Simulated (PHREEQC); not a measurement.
Part of a PHREEQC output (ion-association model, phreeqc.dat) (species under 1e-09 mol/kgw left out):

```
Initial solution 1.

-----------------------------Solution composition------------------------------

	Elements           Molality       Moles

	Cl                2.370e-01   2.370e-01
	Na                1.600e-02   1.600e-02
	Zn                1.100e-01   1.100e-01

----------------------------Description of solution----------------------------

                                       pH  =   3.107      Charge balance
                                       pe  =   4.000
    Specific Conductance (µS/cm,  20°C)  = 17334
                        Density (g/cm³)  =   1.01248
                               Volume (L)  =   1.00344
                        Activity of water  =   0.994
                 Ionic strength (mol/kgw)  =   3.190e-01
                       Mass of water (kg)  =   1.000e+00
                 Total alkalinity (eq/kg)  =  -1.000e-03
                       Temperature (°C)  =  20.00
                  Electrical balance (eq)  =   1.365e-11
 Percent error, 100*(Cat-|An|)/(Cat+|An|)  =   0.00
                               Iterations  =   9
                                  Total H  = 1.110134e+02
                                  Total O  = 5.550622e+01

----------------------------Distribution of species----------------------------

                                               Log       Log       Log    mole V
   Species          Molality    Activity  Molality  Activity     Gamma  cm³/mol

   H+              1.000e-03   7.815e-04    -3.000    -3.107    -0.107      0.00
   H2O             5.551e+01   9.941e-01     1.744    -0.003     0.000     18.05
Cl            2.370e-01
   Cl-             2.218e-01   1.515e-01    -0.654    -0.819    -0.165     18.38
   ZnCl+           1.173e-02   8.041e-03    -1.931    -2.095    -0.164    -19.97
   ZnCl2           1.162e-03   1.250e-03    -2.935    -2.903     0.032    112.53
   ZnCl3-          3.009e-04   2.062e-04    -3.522    -3.686    -0.164     14.47
   ZnCl4-2         5.898e-05   1.504e-05    -4.229    -4.823    -0.593    147.31
   ZnOHCl          1.463e-07   1.575e-07    -6.835    -6.803     0.032     (0)
Na            1.600e-02
   Na+             1.600e-02   1.168e-02    -1.796    -1.932    -0.137     -1.05
Zn            1.100e-01
   Zn+2            9.674e-02   2.467e-02    -1.014    -1.608    -0.593    -24.05
   ZnCl+           1.173e-02   8.041e-03    -1.931    -2.095    -0.164    -19.97
   ZnCl2           1.162e-03   1.250e-03    -2.935    -2.903     0.032    112.53
   ZnCl3-          3.009e-04   2.062e-04    -3.522    -3.686    -0.164     14.47
   ZnCl4-2         5.898e-05   1.504e-05    -4.229    -4.823    -0.593    147.31
   ZnOHCl          1.463e-07   1.575e-07    -6.835    -6.803     0.032     (0)
   ZnOH+           3.186e-08   2.340e-08    -7.497    -7.631    -0.134     (0)

------------------------------Saturation indices-------------------------------

  Phase               SI** log IAP   log K(293 K,   1 atm)

  H2(g)           -14.25    -17.34   -3.09  H2
  H2O(g)           -1.64     -0.00    1.63  H2O
  Halite           -4.32     -2.75    1.57  NaCl
  O2(g)           -56.49    -59.34   -2.85  O2
  Zn(OH)2(e)       -6.90      4.60   11.50  Zn(OH)2

**For a gas, SI = log10(fugacity). Fugacity = pressure * phi / 1 atm.
  For ideal gases, phi = 1.
```

Question: What share of the Zn does its main species hold, and what mean charge does dissolved Zn carry?

Answer: Zn+2 holds 88 % of the Zn; over all its species the charge per Zn is 1.86.

This is a speciation only: nothing precipitates in the calculation. Rows of some solids may be left out of the saturation table. The pe isn't typed and stays at its default of 4, so the indices of metals, sulfur and redox gases mean little. The printed conductance leaves out ions that have no diffusion coefficient in the database.
